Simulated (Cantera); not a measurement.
Source: NASA polynomial tables (part measured, part estimated), evaluated in Cantera. Values are per mole of reaction as written; species without (g) are pure solids or liquids, kept so even where they would boil at 1 bar.

**Question.** Between 300 and 848 K, where is each reaction favourable under standard conditions?
- 2 TiCl₃(g) = Cl₂(g) + 2 TiCl₂
- Ti + TiCl₄(g) = 2 TiCl₂
- 2 TiCl₃ = TiCl₄(g) + TiCl₂

**Answer.** 
- 2 TiCl₃(g) = Cl₂(g) + 2 TiCl₂: ΔG° is 118 kJ at 300 K and 239 kJ at 848 K; it stays positive (K < 1). ΔH° is 63 kJ and ΔS° -208 J/K at 848 K.
- Ti + TiCl₄(g) = 2 TiCl₂: ΔG° is -205 kJ at 300 K and -96 kJ at 848 K; it stays negative (K > 1). ΔH° is -255 kJ and ΔS° -187 J/K at 848 K.
- 2 TiCl₃ = TiCl₄(g) + TiCl₂: ΔG° is 116 kJ at 300 K and 35 kJ at 848 K; it stays positive (K < 1). ΔH° is 153 kJ and ΔS° 139 J/K at 848 K.
